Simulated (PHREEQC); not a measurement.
Part of a PHREEQC output (ion-association model, wateq4f.dat) (species under 1e-09 mol/kgw left out):

```
Initial solution 1.

-----------------------------Solution composition------------------------------

	Elements           Molality       Moles

	As(5)             1.300e-05   1.300e-05
	Na                1.600e-03   1.600e-03
	P                 1.600e-03   1.600e-03
	S(6)              6.800e-05   6.800e-05

----------------------------Description of solution----------------------------

                                       pH  =   3.929      Charge balance
                                       pe  =   4.000
                        Activity of water  =   1.000
                 Ionic strength (mol/kgw)  =   1.790e-03
                       Mass of water (kg)  =   1.000e+00
                 Total alkalinity (eq/kg)  =  -1.490e-04
                       Temperature (°C)  =  25.00
                  Electrical balance (eq)  =   1.398e-14
 Percent error, 100*(Cat-|An|)/(Cat+|An|)  =   0.00
                               Iterations  =   9
                                  Total H  = 1.110158e+02
                                  Total O  = 5.551294e+01

----------------------------Distribution of species----------------------------

                                               Log       Log       Log    mole V
   Species          Molality    Activity  Molality  Activity     Gamma  cm³/mol

   H+              1.230e-04   1.177e-04    -3.910    -3.929    -0.019      0.00
   H2O             5.551e+01   9.999e-01     1.744    -0.000     0.000     18.07
As(5)         1.300e-05
   H2AsO4-         1.271e-05   1.212e-05    -4.896    -4.916    -0.020     (0)
   H3AsO4          2.845e-07   2.847e-07    -6.546    -6.546     0.000     (0)
   HAsO4-2         8.602e-09   7.127e-09    -8.065    -8.147    -0.082     (0)
Na            1.600e-03
   Na+             1.600e-03   1.526e-03    -2.796    -2.816    -0.020     (0)
   NaSO4-          4.450e-07   4.249e-07    -6.352    -6.372    -0.020     (0)
   NaHPO4-         2.470e-09   2.358e-09    -8.607    -8.627    -0.020     (0)
P             1.600e-03
   H2PO4-          1.573e-03   1.502e-03    -2.803    -2.823    -0.020     (0)
   H3PO4           2.601e-05   2.602e-05    -4.585    -4.585     0.000     (0)
   HPO4-2          9.542e-07   7.924e-07    -6.020    -6.101    -0.081     (0)
   NaHPO4-         2.470e-09   2.358e-09    -8.607    -8.627    -0.020     (0)
S(6)          6.800e-05
   SO4-2           6.689e-05   5.554e-05    -4.175    -4.255    -0.081     (0)
   HSO4-           6.659e-07   6.354e-07    -6.177    -6.197    -0.020     (0)
   NaSO4-          4.450e-07   4.249e-07    -6.352    -6.372    -0.020     (0)

------------------------------Saturation indices-------------------------------

  Phase               SI** log IAP   log K(298 K,   1 atm)

  As2O5(cr)       -21.32    -13.09    8.23  As2O5
  H2(g)           -15.86    -19.01   -3.15  H2
  H2O(g)           -1.51     -0.00    1.51  H2O
  Mirabilite       -8.77     -9.89   -1.11  Na2SO4:10H2O
  O2(g)           -51.47    -54.36   -2.89  O2
  Thenardite       -9.71     -9.89   -0.18  Na2SO4

**For a gas, SI = log10(fugacity). Fugacity = pressure * phi / 1 atm.
  For ideal gases, phi = 1.
```

What share of the As does its main species hold, and what mean charge does dissolved As carry?

H2AsO4- holds 98 % of the As; over all its species the charge per As is -0.98.

Precipitation was switched off in this run. H3PO4, which wateq4f.dat lacks, is added to it with the constant of phreeqc.dat. Rows of some solids may be left out of the saturation table. The pe isn't typed and stays at its default of 4, so the indices of metals, sulfur and redox gases mean little.
